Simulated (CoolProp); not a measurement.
The fluid at 293.15 K and 0.311 MPa flows at 1.9 m/s in a round tube of 1 mm bore and 0.25 µm roughness, fully developed (64/Re and Nu = 3.66 if laminar; Colebrook and Gnielinski if turbulent). The same conditions are run with several fluids, on thermodynamics alone (safety and materials aside).

Model: reference Helmholtz-energy equation of state of each fluid (methane: Setzmann 1991; CHF3 (R23): Penoncello 2003; nitrogen: Span 2000; propylene: Lemmon 2013), in CoolProp.

```
fluid       Reynolds number  Darcy friction factor  pressure drop (Pa/m)  heat-transfer coefficient (W/(m² K))  mass flow (kg/h)
----------  ---------------  ---------------------  --------------------  ------------------------------------  ----------------
methane                 354                    [?]                   673                                   123            0.0111
CHF3 (R23)             1190                 0.0539                   [?]                                  50.0               [?]
nitrogen                386                  0.166                  1070                                   [?]               [?]
propylene              1270                 0.0502                   511                                  61.2            0.0303
```

Q: Fill in the missing entries.

A: 
- methane, Darcy friction factor: 0.181
- CHF3 (R23), pressure drop (Pa/m): 892
- CHF3 (R23), mass flow (kg/h): 0.0492
- nitrogen, heat-transfer coefficient (W/(m² K)): 93.5
- nitrogen, mass flow (kg/h): 0.0192

Transport values come from each fluid's own correlations; those of propylene are estimates that may be off by 10 % or more.
